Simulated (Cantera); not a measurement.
Cantera run:

```python
import numpy as np
import cantera as ct

gas_names = [...]  # 87 gases of nasa_gas.yaml made of C, H, Si
cond_names = """
    C(gr) C6H6(L) C7H8(L) C8H18(L),n-octa Si(cr) Si(L) SiC(b)
""".split()


# ... load() reads the species with a 1 bar reference pressure and builds the phases ...
atoms = {
    'CH3SiH3': {'C': 1, 'H': 6, 'Si': 1},
    'C2H2': {'C': 2, 'H': 2},
    'H2': {'H': 2},
}
top_T = {'C(gr)': 4500, 'SiC(b)': 3050}  # K; cautious upper limits of use, not melting points


# ... equilibrate(T, P, feed) seeds the gas with the atoms and calls Mixture.equilibrate('TP', solver="vcs", rtol=1e-11, max_steps=5000) ...
results = []
feed = {'CH3SiH3': 1, 'C2H2': 0.37, 'H2': 1000}  # mol
for P in [100, 270, 720, 1900, 5200, 14000, 37000, 100000]:
    for T in [923, 1073, 1223, 1373, 1523, 1673, 1823, 1973, 2123, 2273, 2423, 2573]:
        mix = equilibrate(T, P, feed)
        results.append((T, P, feed, dict(zip(mix.species_names, mix.species_moles))))

for T, P, feed, n in results:
    print(f"{T:7g} {P:10.4g}  " + (" + ".join(c for c in cond_names if n.get(c, 0) > 1e-12) or "gas only"))
```

Result:

```
    923        100  C(gr) + SiC(b)
   1073        100  C(gr) + SiC(b)
   1223        100  C(gr) + SiC(b)
   1373        100  C(gr) + SiC(b)
   1523        100  C(gr) + SiC(b)
   1673        100  C(gr) + SiC(b)
   1823        100  C(gr) + SiC(b)
   1973        100  C(gr)
   2123        100  gas only
   2273        100  gas only
   2423        100  gas only
   2573        100  gas only
    923        270  C(gr) + SiC(b)
   1073        270  C(gr) + SiC(b)
   1223        270  C(gr) + SiC(b)
   1373        270  C(gr) + SiC(b)
   1523        270  C(gr) + SiC(b)
   1673        270  C(gr) + SiC(b)
   1823        270  C(gr) + SiC(b)
   1973        270  C(gr) + SiC(b)
   2123        270  gas only
   2273        270  gas only
   2423        270  gas only
   2573        270  gas only
    923        720  SiC(b)
   1073        720  C(gr) + SiC(b)
   1223        720  C(gr) + SiC(b)
   1373        720  C(gr) + SiC(b)
   1523        720  C(gr) + SiC(b)
   1673        720  C(gr) + SiC(b)
   1823        720  C(gr) + SiC(b)
   1973        720  SiC(b)
   2123        720  gas only
   2273        720  gas only
   2423        720  gas only
   2573        720  gas only
    923       1900  SiC(b)
   1073       1900  SiC(b)
   1223       1900  C(gr) + SiC(b)
   1373       1900  C(gr) + SiC(b)
   1523       1900  C(gr) + SiC(b)
   1673       1900  C(gr) + SiC(b)
   1823       1900  C(gr) + SiC(b)
   1973       1900  SiC(b)
   2123       1900  gas only
   2273       1900  gas only
   2423       1900  gas only
   2573       1900  gas only
    923       5200  SiC(b)
   1073       5200  SiC(b)
   1223       5200  C(gr) + SiC(b)
   1373       5200  C(gr) + SiC(b)
   1523       5200  C(gr) + SiC(b)
   1673       5200  C(gr) + SiC(b)
   1823       5200  C(gr) + SiC(b)
   1973       5200  SiC(b)
   2123       5200  SiC(b)
   2273       5200  gas only
   2423       5200  gas only
   2573       5200  gas only
    923    1.4e+04  SiC(b)
   1073    1.4e+04  SiC(b)
   1223    1.4e+04  SiC(b)
   1373    1.4e+04  C(gr) + SiC(b)
   1523    1.4e+04  C(gr) + SiC(b)
   1673    1.4e+04  C(gr) + SiC(b)
   1823    1.4e+04  C(gr) + SiC(b)
   1973    1.4e+04  SiC(b)
   2123    1.4e+04  SiC(b)
   2273    1.4e+04  gas only
   2423    1.4e+04  gas only
   2573    1.4e+04  gas only
    923    3.7e+04  SiC(b)
   1073    3.7e+04  SiC(b)
   1223    3.7e+04  SiC(b)
   1373    3.7e+04  SiC(b)
   1523    3.7e+04  SiC(b)
   1673    3.7e+04  C(gr) + SiC(b)
   1823    3.7e+04  C(gr) + SiC(b)
   1973    3.7e+04  SiC(b)
   2123    3.7e+04  SiC(b)
   2273    3.7e+04  SiC(b)
   2423    3.7e+04  gas only
   2573    3.7e+04  gas only
    923      1e+05  SiC(b)
   1073      1e+05  SiC(b)
   1223      1e+05  SiC(b)
   1373      1e+05  SiC(b)
   1523      1e+05  SiC(b)
   1673      1e+05  SiC(b)
   1823      1e+05  SiC(b)
   1973      1e+05  SiC(b)
   2123      1e+05  SiC(b)
   2273      1e+05  SiC(b)
   2423      1e+05  gas only
   2573      1e+05  gas only
```

These are equilibrium values from Cantera (NASA tables, ideal gas, pure condensed phases), not measurements of a reactor. The feed counts by its element totals alone.
